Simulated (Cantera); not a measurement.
A freely propagating, adiabatic, planar premixed flame of CH4 : O2 : N2 : H2O = 1 : 2.63 : 9.89 : 0.09 (molar parts), unburnt at 650 K and 0.300 bar; mixture-averaged transport, grid criteria slope 0.08 and curve 0.16, no radiation.

Computed with Cantera and GRI-Mech 3.0 (53 species, 325 reactions). Burning velocities carry a grid error of a few per cent, more on coarse grids.

x: mole fraction of selected species; z is measured from the peak of heat release.

```tsv
z (mm)	T (K)	u (m/s)	x CH4	x O2	x NO2	x CH2O	x H2O2	x NO
-3.04	650	1.63	0.0734	0.193	<1e-8	1.34e-7	<1e-8	<1e-8
-2.03	651	1.64	0.0733	0.193	<1e-8	1.98e-6	7.76e-8	<1e-8
-1.52	654	1.65	0.0729	0.192	<1e-8	1.01e-5	3.39e-7	<1e-8
-1.01	683	1.73	0.0708	0.190	<1e-8	7.03e-5	1.59e-6	2.18e-8
-0.507	926	2.37	0.0551	0.171	<1e-8	0.000443	3.98e-6	2.84e-7
-0.253	1250	3.23	0.0328	0.140	<1e-8	0.000869	4.51e-6	8.20e-7
0	1592	4.14	0.00941	0.0987	<1e-8	0.000741	1.13e-6	1.95e-6
0.253	1743	4.54	0.00101	0.0726	<1e-8	0.000153	2.77e-7	3.44e-6
0.507	1780	4.63	(withheld)	(withheld)	<1e-8	(withheld)	(withheld)	(withheld)
1.01	1817	4.70	2.33e-7	0.0569	<1e-8	4.48e-8	1.90e-7	6.09e-6
2.03	1866	4.81	<1e-8	0.0538	<1e-8	<1e-8	(withheld)	(withheld)
4.05	1929	4.95	<1e-8	0.0520	<1e-8	<1e-8	1.17e-7	1.31e-5
8.11	2002	5.11	<1e-8	0.0503	<1e-8	<1e-8	8.34e-8	2.14e-5
```

Fill in the missing entries.


- 0.507, x CH4: 5.80e-5
- 0.507, x O2: 0.0627
- 0.507, x CH2O: 1.04e-5
- 0.507, x H2O2: 2.11e-7
- 0.507, x NO: 4.56e-6
- 2.03, x H2O2: 1.56e-7
- 2.03, x NO: 8.62e-6
